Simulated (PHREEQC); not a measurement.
Part of a PHREEQC output (ion-association model, wateq4f.dat) (species under 1e-09 mol/kgw left out):

```
Initial solution 1.

-----------------------------Solution composition------------------------------

	Elements           Molality       Moles

	F                 2.456e-02   2.456e-02
	N(-3)             1.200e-02   1.200e-02
	Si                4.300e-09   4.300e-09

----------------------------Description of solution----------------------------

                                       pH  =   3.104      Charge balance
                                       pe  =   4.000
                        Activity of water  =   0.999
                 Ionic strength (mol/kgw)  =   1.287e-02
                       Mass of water (kg)  =   1.000e+00
                 Total alkalinity (eq/kg)  =  -1.256e-02
                       Temperature (°C)  =  12.00
                  Electrical balance (eq)  =   7.097e-19
 Percent error, 100*(Cat-|An|)/(Cat+|An|)  =   0.00
                               Iterations  =  10
                                  Total H  = 1.110730e+02
                                  Total O  = 5.550622e+01

----------------------------Distribution of species----------------------------

                                               Log       Log       Log    mole V
   Species          Molality    Activity  Molality  Activity     Gamma  cm³/mol

   H+              8.670e-04   7.862e-04    -3.062    -3.104    -0.042      0.00
   H2O             5.551e+01   9.994e-01     1.744    -0.000     0.000     18.03
F             2.456e-02
   F-              1.243e-02   1.107e-02    -1.906    -1.956    -0.050     (0)
   HF              1.037e-02   1.040e-02    -1.984    -1.983     0.001     (0)
   H2F2            4.429e-04   4.442e-04    -3.354    -3.352     0.001     (0)
   HF2-            4.387e-04   3.908e-04    -3.358    -3.408    -0.050     (0)
   SiF6-2          4.300e-09   2.769e-09    -8.367    -8.558    -0.191     (0)
N(-3)         1.200e-02
   NH4+            1.200e-02   1.072e-02    -1.921    -1.970    -0.049     (0)
   NH3             2.970e-09   2.970e-09    -8.527    -8.527     0.000     (0)
Si            4.300e-09
   SiF6-2          4.300e-09   2.769e-09    -8.367    -8.558    -0.191     (0)

------------------------------Saturation indices-------------------------------

  Phase               SI** log IAP   log K(285 K,   1 atm)

  Chalcedony      -11.42    -15.13   -3.71  SiO2
  Cristobalite    -11.36    -15.13   -3.77  SiO2
  H2(g)           -14.21    -17.30   -3.09  H2
  H2O(g)           -1.86     -0.00    1.86  H2O
  NH3(g)          -10.57     -8.53    2.04  NH3
  O2(g)           -59.38    -62.17   -2.78  O2
  Quartz          -10.95    -15.13   -4.18  SiO2
  Silicagel       -11.96    -15.13   -3.17  SiO2
  SiO2(a)         -12.31    -15.13   -2.82  SiO2

**For a gas, SI = log10(fugacity). Fugacity = pressure * phi / 1 atm.
  For ideal gases, phi = 1.
```

Q: What share of the F does its main species hold, and what mean charge does dissolved F carry?

A: F- holds 51 % of the F; over all its species the charge per F is -0.52.

This is a speciation only: nothing precipitates in the calculation. At this temperature some constants are extrapolated from 25 °C, and those without enthalpy data are left unchanged. SiF6-2 is the database's only silicon fluoride. Rows of some solids may be left out of the saturation table. The pe isn't typed and stays at its default of 4, so the indices of metals, sulfur and redox gases mean little. Solids whose constants lack an enthalpy keep their 25 °C log K in the table.
